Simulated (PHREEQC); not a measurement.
A solution holds 0.1 mol CaCl2 and 2.1e-05 mol Na2SiF6 per kg of water, at 25 °C. Closed to the air; pH follows from the charge balance.

All values are PHREEQC results (ion-association model, phreeqc.dat), not measurements.

### Question
Give the saturation index SI = log(IAP/K) of SiO2(a) (SiO2), Quartz (SiO2), Chalcedony (SiO2), Fluorite (CaF2), before anything precipitates. Which could form?

### Answer
SiO2(a) -1.93; Quartz -0.66; Chalcedony -1.09; Fluorite +0.87. Supersaturated: Fluorite. (pH 4.22.)

SiF6-2 is the database's only silicon fluoride.
